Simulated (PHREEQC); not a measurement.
Consider water at 20 °C with 4 mmol/kgw CO2, 0.24 mmol/kgw BaCl2 and 2 mmol/kgw KHSO4. Closed to the air; pH follows from the charge balance.

Equilibrium calculation in PHREEQC: Pitzer model, pitzer.dat.

Q: The ionic strength comes out as 0.00634 mol/kgw. What activity coefficients do SO4-2, H+, HSO4-, Ba+2, K+ get?

A: SO4-2 0.71, H+ 0.91, HSO4- 0.92, Ba+2 0.70, K+ 0.92. Single-ion values are on the MacInnes scale.

Precipitation was switched off in this run. The solution is supersaturated, for example in Barite, so a real one may precipitate; this is no full list.
